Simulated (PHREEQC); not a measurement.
PHREEQC input (ion-association model, wateq4f.dat):

```
SOLUTION 1
  temp 25
  units mol/kgw
  pH 7 charge
  F 0.014
  Cs 0.013
  Si 1.3e-06
  Cl 0.1
END
```

Output:

```
Initial solution 1.

-----------------------------Solution composition------------------------------

	Elements           Molality       Moles

	Cl                1.000e-01   1.000e-01
	Cs                1.300e-02   1.300e-02
	F                 1.400e-02   1.400e-02
	Si                1.300e-06   1.300e-06

----------------------------Description of solution----------------------------

                                       pH  =   1.143      Charge balance
                                       pe  =   4.000
                        Activity of water  =   0.996
                 Ionic strength (mol/kgw)  =   1.002e-01
                       Mass of water (kg)  =   1.000e+00
                 Total alkalinity (eq/kg)  =  -1.010e-01
                       Temperature (°C)  =  25.00
                  Electrical balance (eq)  =  -9.966e-18
 Percent error, 100*(Cat-|An|)/(Cat+|An|)  =  -0.00
                               Iterations  =  19
                                  Total H  = 1.111134e+02
                                  Total O  = 5.550622e+01

----------------------------Distribution of species----------------------------

                                               Log       Log       Log    mole V
   Species          Molality    Activity  Molality  Activity     Gamma  cm³/mol

   H+              8.717e-02   7.194e-02    -1.060    -1.143    -0.083      0.00
   OH-             1.821e-13   1.386e-13   -12.740   -12.858    -0.118     (0)
   H2O             5.551e+01   9.964e-01     1.744    -0.002     0.000     18.07
Cl            1.000e-01
   Cl-             1.000e-01   7.641e-02    -1.000    -1.117    -0.117     (0)
Cs            1.300e-02
   Cs+             1.300e-02   1.015e-02    -1.886    -1.993    -0.107     (0)
F             1.400e-02
   HF              1.292e-02   1.323e-02    -1.889    -1.879     0.010     (0)
   H2F2            4.454e-04   4.558e-04    -3.351    -3.341     0.010     (0)
   F-              1.610e-04   1.226e-04    -3.793    -3.912    -0.118     (0)
   HF2-            8.169e-06   6.220e-06    -5.088    -5.206    -0.118     (0)
   SiF6-2          1.297e-06   4.875e-07    -5.887    -6.312    -0.425     (0)
H(0)          7.161e-14
   H2              3.581e-14   3.664e-14   -13.446   -13.436     0.010     (0)
O(0)          0.000e+00
   O2              0.000e+00   0.000e+00   -65.521   -65.511     0.010     (0)
Si            1.300e-06
   SiF6-2          1.297e-06   4.875e-07    -5.887    -6.312    -0.425     (0)
   H4SiO4          3.413e-09   3.493e-09    -8.467    -8.457     0.010     (0)
   H3SiO4-         9.308e-18   7.159e-18   -17.031   -17.145    -0.114     (0)
   H2SiO4-2        1.754e-29   6.769e-30   -28.756   -29.169    -0.414     (0)

------------------------------Saturation indices-------------------------------

  Phase               SI** log IAP   log K(298 K,   1 atm)

  Chalcedony       -4.90     -8.45   -3.55  SiO2
  Cristobalite     -4.87     -8.45   -3.59  SiO2
  H2(g)           -10.29    -13.44   -3.15  H2
  H2O(g)           -1.51     -0.00    1.51  H2O
  O2(g)           -62.62    -65.51   -2.89  O2
  Quartz           -4.47     -8.45   -3.98  SiO2
  Silicagel        -5.44     -8.45   -3.02  SiO2
  SiO2(a)          -5.74     -8.45   -2.71  SiO2

**For a gas, SI = log10(fugacity). Fugacity = pressure * phi / 1 atm.
  For ideal gases, phi = 1.
```

Precipitation was switched off in this run. wateq4f.dat counts part of the HF as a dimer, H2F2, which phreeqc.dat doesn't know; its constant is uncertain. SiF6-2 is the database's only silicon fluoride. Rows of some solids may be left out of the saturation table. The pe isn't typed and stays at its default of 4, so the indices of metals, sulfur and redox gases mean little.
